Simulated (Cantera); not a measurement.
A Cantera script and what it prints.

```python
import numpy as np
import cantera as ct

gas_names = """
    C CCL CCL2 CCL3 CCL4 CH CHCL CHCL3 CH2 CH2CL2 CH3 CH3CL CH4 C2 C2CL2 C2CL4 C2CL6 C2H C2HCL
    C2H2,acetylene C2H2,vinylidene C2H3,vinyl C2H4 C2H5 C2H6 C3 C3H3,propargyl C3H4,allene C3H4,propyne
    C3H4,cyclo- C3H5,allyl C3H6,propylene C3H6,cyclo- C3H7,n-propyl C3H7,i-propyl C3H8 C4 C4H2
    C4H4,1,3-cyclo- C4H6,butadiene C4H6,2-butyne C4H6,cyclo- C4H8,1-butene C4H8,cis2-buten
    C4H8,tr2-butene C4H8,isobutene C4H8,cyclo- C4H9,n-butyl C4H9,i-butyl C4H9,s-butyl C4H9,t-butyl
    C4H10,isobutane C4H10,n-butane C5 C5H6,1,3cyclo- C5H8,cyclo- C5H10,1-pentene C5H10,cyclo-
    C5H11,pentyl C5H11,t-pentyl C5H12,n-pentane C5H12,i-pentane CH3C(CH3)2CH3 C6H2 C6H5,phenyl C6H6
    C6H10,cyclo- C6H12,1-hexene C6H12,cyclo- C6H13,n-hexyl C7H7,benzyl C7H8 C7H14,1-heptene
    C7H15,n-heptyl C7H16,n-heptane C8H8,styrene C8H10,ethylbenz C8H16,1-octene C8H17,n-octyl
    C8H18,isooctane C8H18,n-octane C9H19,n-nonyl C10H8,naphthale C10H21,n-decyl C12H9,o-bipheny
    C12H10,bipheny CL CL2 H HCL H2 Si SiC SiC2 SiC4H12 SiCL SiCL2 SiCL3 SiCL4 SiH SiHCL3 SiH2 SiH2CL2
    SiH3 SiH3CL SiH4 Si2 Si2C Si3
""".split()
cond_names = """
    C(gr) C6H6(L) C7H8(L) C8H18(L),n-octa Si(cr) Si(L) SiC(b)
""".split()


def load(file, names, dense=False):
    # The tables refer to 1 bar. Condensed volumes are neglected.
    table = {s.name: s for s in ct.Species.list_from_file(file)}
    out = []
    for n in names:
        d = dict(table[n].input_data)
        d["thermo"] = dict(d["thermo"], **{"reference-pressure": 1e5})
        if dense:
            d["equation-of-state"] = {"model": "constant-volume", "density": "1e6 g/cm^3"}
        out.append(ct.Species.from_dict(d))
    return out


gas = ct.Solution(thermo="ideal-gas", species=load("nasa_gas.yaml", gas_names))
cond = {s.name: ct.Solution(thermo="fixed-stoichiometry", species=[s], name=s.name)
        for s in load("nasa_condensed.yaml", cond_names, dense=True)}
atoms = {
    'SiCl4': {'Si': 1, 'CL': 4},
    'C3H8': {'C': 3, 'H': 8},
    'H2': {'H': 2},
}
top_T = {'C(gr)': 4500, 'SiC(b)': 3050}  # K; cautious upper limits of use, not melting points


def equilibrate(T, P, feed):
    n = {}
    for name, mol in feed.items():
        for a, k in atoms[name].items():
            n[a] = n.get(a, 0.0) + k * mol
    gas.TPX = T, P, n
    mass = sum(n.values()) * gas.mean_molecular_weight
    gas.equilibrate("TP")
    valid = [c for c in cond.values() if c.min_temp <= T <= top_T.get(c.name, c.max_temp)]
    mix = ct.Mixture([(gas, mass / gas.mean_molecular_weight)] + [(c, 0.0) for c in valid])
    mix.T, mix.P = T, P
    mix.equilibrate("TP", solver="vcs", rtol=1e-11, max_steps=5000)
    return mix


results = []
feed = {'SiCl4': 1, 'C3H8': 0.43, 'H2': 5.3}  # mol
T = 1125  # K
for P in [100, 240, 560, 1300, 3200, 7500, 18000, 42000, 100000]:
    mix = equilibrate(T, P, feed)
    results.append((T, P, feed, dict(zip(mix.species_names, mix.species_moles))))

top = {s: max(r[3][s] / sum(r[3][g] for g in gas_names) for r in results) for s in gas_names}
cols = sorted((s for s in top if top[s] > 0.001), key=lambda s: -top[s])[:7]
seen = [c for c in cond_names if any(r[3].get(c, 0) > 1e-12 for r in results)]
print("log10 of partial pressures in bar; condensed amounts in mol")
print(f"{'P/Pa':>10s}" + "".join(f"{s[:9]:>10s}" for s in cols + seen))
for T, P, feed, n in results:
    ng = sum(n[g] for g in gas_names)
    print(f"{P:10.4g}" + "".join(f"{np.log10(max(n[s] / ng * P / 1e5, 1e-99)):10.3f}" for s in cols)
          + "".join(f"{n.get(c, 0):10.4g}" for c in seen))
```

Output:

```
log10 of partial pressures in bar; condensed amounts in mol
      P/Pa        H2       HCL     SiCL4       CH4    SiHCL3     C(gr)    SiC(b)
       100    -3.235    -3.390    -5.039    -8.010    -6.644    0.3853    0.9046
       240    -2.842    -3.038    -4.416    -7.223    -5.980    0.4477    0.8421
       560    -2.458    -2.707    -3.861    -6.455    -5.372    0.5244    0.7651
      1300    -2.074    -2.388    -3.350    -5.689    -4.797    0.6095    0.6792
      3200    -1.665    -2.055    -2.840    -4.869    -4.210    0.7018    0.5846
      7500    -1.279    -1.748    -2.384    -4.097    -3.675     0.783     0.498
   1.8e+04    -0.884    -1.439    -1.935    -3.308    -3.140    0.8521    0.4149
   4.2e+04    -0.506    -1.144    -1.514    -2.551    -2.636    0.8931    0.3413
     1e+05    -0.123    -0.848    -1.092    -1.787    -2.128    0.8839    0.2727
```

Method: chemical equilibrium by Gibbs-energy minimisation in Cantera with the NASA 1993 tables (ideal gas, pure condensed phases). The tables' values for SiCl3 are old estimates; treat these amounts as uncertain.
